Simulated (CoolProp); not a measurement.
Diethyl ether at 458.33 K and 1.74 MPa is throttled through a valve to 1.05 MPa with no heat exchange. Each further row changes one setting.

Values from CoolProp's reference Helmholtz-energy equation of state, Thol 2014.

| case | temperature change (K) | final density (kg/m³) |
|---|---|---|
| as stated | -7.7 | 23.7 |
| outlet pressure 0.315 MPa | -15.2 | 6.57 |
| outlet pressure 1.37 MPa | -4.2 | 32.0 |
